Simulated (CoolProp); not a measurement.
The fluid at 298.15 K and 13.6 MPa is throttled through a valve to 1.64 MPa with no heat exchange. The same conditions are run with several fluids, on thermodynamics alone (safety and materials aside).

Computed with CoolProp (reference Helmholtz-energy equation of state of each fluid (CH2F2 (R32): Tillner-Roth 1997; sulfur dioxide: Gao 2016; benzene: Thol 2012; R114: Platzer 1990; n-dodecane: Lemmon 2004)). The equations of Platzer and Polt are older, rougher fits.

| fluid | temperature change (K) | final phase | final density (kg/m³) |
|---|---|---|---|
| CH2F2 (R32) | -1.1 | two-phase, vapour fraction 0.002 | 923 |
| sulfur dioxide | +2.6 | liquid | 1360 |
| benzene | +5.1 | liquid | 869 |
| R114 | +3.6 | liquid | 1450 |
| n-dodecane | +5.1 | liquid | 743 |
